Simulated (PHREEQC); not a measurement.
Part of a PHREEQC output (ion-association model, phreeqc.dat) (species under 1e-09 mol/kgw left out):

```
Initial solution 1.

-----------------------------Solution composition------------------------------

	Elements           Molality       Moles

	C(4)              1.341e-05   1.341e-05  Equilibrium with CO2(g)
	Cl                1.129e-02   1.129e-02
	Cu(2)             5.600e-03   5.600e-03
	N(5)              2.700e-02   2.700e-02
	Na                8.800e-05   8.800e-05

----------------------------Description of solution----------------------------

                                       pH  =   1.635      Charge balance
                                       pe  =   4.000
    Specific Conductance (µS/cm,  25°C)  = 11185
                        Density (g/cm³)  =   0.99864
                               Volume (L)  =   1.00383
                        Activity of water  =   0.999
                 Ionic strength (mol/kgw)  =   4.372e-02
                       Mass of water (kg)  =   1.000e+00
                 Total alkalinity (eq/kg)  =  -2.700e-02
                       Total CO2 (mol/kg)  =   1.341e-05
                       Temperature (°C)  =  25.00
                  Electrical balance (eq)  =  -6.728e-18
 Percent error, 100*(Cat-|An|)/(Cat+|An|)  =  -0.00
                               Iterations  =  16
                                  Total H  = 1.110394e+02
                                  Total O  = 5.558724e+01

----------------------------Distribution of species----------------------------

                                               Log       Log       Log    mole V
   Species          Molality    Activity  Molality  Activity     Gamma  cm³/mol

   H+              2.700e-02   2.320e-02    -1.569    -1.635    -0.066      0.00
   H2O             5.551e+01   9.988e-01     1.744    -0.001     0.000     18.07
C(4)          1.341e-05
   CO2             1.341e-05   1.355e-05    -4.873    -4.868     0.004     34.43
Cl            1.129e-02
   Cl-             1.120e-02   9.221e-03    -1.951    -2.035    -0.085     18.24
   CuCl+           8.280e-05   6.829e-05    -4.082    -4.166    -0.084      0.81
   CuCl2           3.348e-07   3.382e-07    -6.475    -6.471     0.004     31.02
Cu(2)         5.600e-03
   Cu+2            5.517e-03   2.752e-03    -2.258    -2.560    -0.302    -26.15
   CuCl+           8.280e-05   6.829e-05    -4.082    -4.166    -0.084      0.81
   CuCl2           3.348e-07   3.382e-07    -6.475    -6.471     0.004     31.02
   CuOH+           1.436e-09   1.185e-09    -8.843    -8.926    -0.084     (0)
N(5)          2.700e-02
   NO3-            2.700e-02   2.203e-02    -1.569    -1.657    -0.088     29.66
Na            8.800e-05
   Na+             8.800e-05   7.324e-05    -4.056    -4.135    -0.080     -1.23

------------------------------Saturation indices-------------------------------

  Phase               SI** log IAP   log K(298 K,   1 atm)

  CO2(g)           -3.40     -4.87   -1.47  CO2	 Pressure   0.0 atm, phi 1.000
  H2(g)           -11.32    -14.42   -3.10  H2
  H2O(g)           -1.50     -0.00    1.50  H2O
  Halite           -7.74     -6.17    1.57  NaCl
  O2(g)           -60.65    -63.54   -2.89  O2

**For a gas, SI = log10(fugacity). Fugacity = pressure * phi / 1 atm.
  For ideal gases, phi = 1.
```

Q: What share of the Cu does its main species hold, and what mean charge does dissolved Cu carry?

A: Cu+2 holds 99 % of the Cu; over all its species the charge per Cu is 1.99.

No solid was allowed to form. Rows of some solids may be left out of the saturation table. The pe isn't typed and stays at its default of 4, so the indices of metals, sulfur and redox gases mean little.
